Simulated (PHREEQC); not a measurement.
PHREEQC input (ion-association model, wateq4f.dat):

```
SOLUTION 1
  temp 70
  units mmol/kgw
  pH 7 charge
  S(6) 34.6
  Zn 1.6
  Cl 0.42
  Na 66
END
```

Output (species under 1e-10 mol/kgw left out):

```
Initial solution 1.

-----------------------------Solution composition------------------------------

	Elements           Molality       Moles

	Cl                4.200e-04   4.200e-04
	Na                6.600e-02   6.600e-02
	S(6)              3.460e-02   3.460e-02
	Zn                1.600e-03   1.600e-03

----------------------------Description of solution----------------------------

                                       pH  =   4.097      Charge balance
                                       pe  =   4.000
                        Activity of water  =   0.998
                 Ionic strength (mol/kgw)  =   9.335e-02
                       Mass of water (kg)  =   1.000e+00
                 Total alkalinity (eq/kg)  =  -4.200e-04
                       Temperature (°C)  =  70.00
                  Electrical balance (eq)  =  -8.682e-12
 Percent error, 100*(Cat-|An|)/(Cat+|An|)  =  -0.00
                               Iterations  =   8
                                  Total H  = 1.110129e+02
                                  Total O  = 5.564462e+01

----------------------------Distribution of species----------------------------

                                               Log       Log       Log    mole V
   Species          Molality    Activity  Molality  Activity     Gamma  cm³/mol

   H+              9.805e-05   7.996e-05    -4.009    -4.097    -0.089      0.00
   OH-             2.569e-09   1.925e-09    -8.590    -8.716    -0.125     (0)
   H2O             5.551e+01   9.983e-01     1.744    -0.001     0.000     18.43
Cl            4.200e-04
   Cl-             4.184e-04   3.145e-04    -3.378    -3.502    -0.124     (0)
   ZnCl+           1.567e-06   1.187e-06    -5.805    -5.926    -0.121     (0)
   ZnCl2           4.475e-10   4.572e-10    -9.349    -9.340     0.009     (0)
Na            6.600e-02
   Na+             6.196e-02   4.767e-02    -1.208    -1.322    -0.114     (0)
   NaSO4-          4.037e-03   3.136e-03    -2.394    -2.504    -0.110     (0)
S(6)          3.460e-02
   SO4-2           2.916e-02   1.024e-02    -1.535    -1.990    -0.454     (0)
   NaSO4-          4.037e-03   3.136e-03    -2.394    -2.504    -0.110     (0)
   ZnSO4           7.938e-04   8.111e-04    -3.100    -3.091     0.009     (0)
   HSO4-           3.220e-04   2.462e-04    -3.492    -3.609    -0.117     (0)
   Zn(SO4)2-2      1.441e-04   4.998e-05    -3.841    -4.301    -0.460     (0)
Zn            1.600e-03
   ZnSO4           7.938e-04   8.111e-04    -3.100    -3.091     0.009     (0)
   Zn+2            6.604e-04   2.500e-04    -3.180    -3.602    -0.422     (0)
   Zn(SO4)2-2      1.441e-04   4.998e-05    -3.841    -4.301    -0.460     (0)
   ZnCl+           1.567e-06   1.187e-06    -5.805    -5.926    -0.121     (0)
   ZnOH+           8.656e-08   6.642e-08    -7.063    -7.178    -0.115     (0)
   ZnCl2           4.475e-10   4.572e-10    -9.349    -9.340     0.009     (0)

------------------------------Saturation indices-------------------------------

  Phase               SI** log IAP   log K(343 K,   1 atm)

  Bianchite        -3.82     -5.60   -1.78  ZnSO4:6H2O
  Goslarite        -3.95     -5.60   -1.64  ZnSO4:7H2O
  H2(g)           -16.19    -19.51   -3.32  H2
  H2O(g)           -0.50     -0.00    0.50  H2O
  Halite           -6.49     -4.82    1.67  NaCl
  Mirabilite       -5.35     -4.64    0.71  Na2SO4:10H2O
  O2(g)           -37.65    -40.74   -3.09  O2
  Thenardite       -4.40     -4.63   -0.23  Na2SO4
  Zincite(c)       -4.45      4.59    9.04  ZnO
  Zincosite        -6.76     -5.59    1.16  ZnSO4
  Zn(OH)2-a        -7.86      4.59   12.45  Zn(OH)2
  Zn(OH)2-b        -7.16      4.59   11.75  Zn(OH)2
  Zn(OH)2-c        -7.61      4.59   12.20  Zn(OH)2
  Zn(OH)2-e        -6.91      4.59   11.50  Zn(OH)2
  Zn(OH)2-g        -7.12      4.59   11.71  Zn(OH)2
  Zn2(OH)2SO4      -8.50     -1.00    7.50  Zn2(OH)2SO4
  Zn2(OH)3Cl      -13.62      1.58   15.20  Zn2(OH)3Cl
  Zn3O(SO4)2      -19.65     -6.59   13.06  ZnO:2ZnSO4
  Zn4(OH)6SO4     -20.22      8.18   28.40  Zn4(OH)6SO4
  Zn5(OH)8Cl2     -30.74      7.76   38.50  Zn5(OH)8Cl2
  ZnCl2           -15.96    -10.61    5.35  ZnCl2
  ZnMetal         -33.82    -11.60   22.22  Zn
  ZnO(a)           -6.72      4.59   11.31  ZnO
  ZnSO4:H2O        -4.00     -5.59   -1.59  ZnSO4:H2O

**For a gas, SI = log10(fugacity). Fugacity = pressure * phi / 1 atm.
  For ideal gases, phi = 1.
```

Precipitation was switched off in this run. Complexes and solids missing from the database can't appear. Constants without temperature data keep their 25 °C values here. Rows of some solids may be left out of the saturation table. The pe isn't typed and stays at its default of 4, so the indices of metals, sulfur and redox gases mean little. Solids whose constants lack an enthalpy keep their 25 °C log K in the table.
